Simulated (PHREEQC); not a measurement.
PHREEQC input (ion-association model, phreeqc.dat):

```
SOLUTION 1
  temp 5.9
  units mol/kgw
  pH 7 charge
  Si 0.009493
  K 0.0188
  P 5.1e-05
  N(-3) 0.000102
END
```

Output (species under 1e-12 mol/kgw left out):

```
Initial solution 1.

-----------------------------Solution composition------------------------------

	Elements           Molality       Moles

	K                 1.880e-02   1.880e-02
	N(-3)             1.020e-04   1.020e-04
	P                 5.100e-05   5.100e-05
	Si                9.493e-03   9.493e-03

----------------------------Description of solution----------------------------

                                       pH  =  12.559      Charge balance
                                       pe  =   4.000
    Specific Conductance (µS/cm,   6°C)  = 1682
                        Density (g/cm³)  =   1.00138
                               Volume (L)  =   1.00041
                        Activity of water  =   0.999
                 Ionic strength (mol/kgw)  =   1.969e-02
                       Mass of water (kg)  =   1.000e+00
                 Total alkalinity (eq/kg)  =   1.885e-02
                       Temperature (°C)  =   5.90
                  Electrical balance (eq)  =   1.373e-11
 Percent error, 100*(Cat-|An|)/(Cat+|An|)  =   0.00
                               Iterations  =   9
                                  Total H  = 1.110489e+02
                                  Total O  = 5.555282e+01

----------------------------Distribution of species----------------------------

                                               Log       Log       Log    mole V
   Species          Molality    Activity  Molality  Activity     Gamma  cm³/mol

   OH-             8.426e-03   7.341e-03    -2.074    -2.134    -0.060     -5.31
   H2O             5.551e+01   9.994e-01     1.744    -0.000     0.000     18.02
K             1.880e-02
   K+              1.880e-02   1.639e-02    -1.726    -1.785    -0.060      8.24
   KHPO4-          3.439e-07   3.025e-07    -6.464    -6.519    -0.056     39.97
N(-3)         1.020e-04
   NH3             1.018e-04   1.022e-04    -3.992    -3.990     0.002     23.12
   NH4+            2.424e-07   2.100e-07    -6.615    -6.678    -0.062     17.09
P             5.100e-05
   PO4-3           3.472e-05   1.028e-05    -4.459    -4.988    -0.528    -21.05
   HPO4-2          1.593e-05   9.465e-06    -4.798    -5.024    -0.226      7.36
   KHPO4-          3.439e-07   3.025e-07    -6.464    -6.519    -0.056     39.97
   H2PO4-          5.362e-11   4.716e-11   -10.271   -10.326    -0.056     33.70
Si            9.493e-03
   H3SiO4-         8.688e-03   7.590e-03    -2.061    -2.120    -0.059     27.20
   H2SiO4-2        7.746e-04   4.637e-04    -3.111    -3.334    -0.223     (0)
   H4SiO4          3.011e-05   3.024e-05    -4.521    -4.519     0.002     54.26

------------------------------Saturation indices-------------------------------

  Phase               SI** log IAP   log K(279 K,   1 atm)

  Chalcedony       -0.73     -4.52   -3.79  SiO2
  H2(g)           -33.14    -36.18   -3.04  H2
  H2O(g)           -2.03     -0.00    2.03  H2O
  NH3(g)           -6.22     -3.99    2.23  NH3
  O2(g)           -23.88    -26.61   -2.72  O2
  Quartz           -0.24     -4.52   -4.28  SiO2
  SiO2(a)          -1.64     -4.52   -2.88  SiO2

**For a gas, SI = log10(fugacity). Fugacity = pressure * phi / 1 atm.
  For ideal gases, phi = 1.
```

Precipitation was switched off in this run. Away from 25 °C the constants follow the database's enthalpies or fits; those with neither stay at their 25 °C values. Rows of some solids may be left out of the saturation table. The pe isn't typed and stays at its default of 4, so the indices of metals, sulfur and redox gases mean little. The printed conductance leaves out ions that have no diffusion coefficient in the database. Solids whose constants lack an enthalpy keep their 25 °C log K in the table.
